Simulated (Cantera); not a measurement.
Standard-state values (1 bar) from the NASA 1993 polynomials, evaluated with Cantera. Values are per mole of reaction as written; species without (g) are pure solids or liquids, kept so even where they would boil at 1 bar.

Problem. Between 300 and 1973 K, where is each reaction favourable under standard conditions?
- 3 HF(g) + 2 B + NF3(g) = 2 BF3(g) + NH3(g)

Solution. 
- 3 HF(g) + 2 B + NF3(g) = 2 BF3(g) + NH3(g): ΔG° is -1340 kJ at 300 K and -1142 kJ at 1973 K; it stays negative (K > 1). ΔH° is -1394 kJ and ΔS° -127 J/K at 1973 K.
